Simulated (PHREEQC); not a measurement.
## Metal-bearing waste water: speciation

Solution (20 °C): 0.032 mol/kgw FeCl3, 0.083 mol/kgw H3AsO4, 0.00029 mol/kgw NaHCO3 and 0.21 mol/kgw NaCl. Closed to the air; pH follows from the charge balance.

Model: ion-association model, wateq4f.dat, run in PHREEQC.

Question: Give the saturation index SI = log(IAP/K) of Hematite (Fe2O3), Scorodite (FeAsO4:2H2O), Halite (NaCl), before anything precipitates. Which could form?

Answer: Hematite +7.77; Scorodite -0.03; Halite -3.12. Supersaturated: Hematite. (pH 1.71.)

The database's scorodite may be far more soluble than the real mineral, and it has no iron arsenate complexes; the constant wasn't checked at its source.
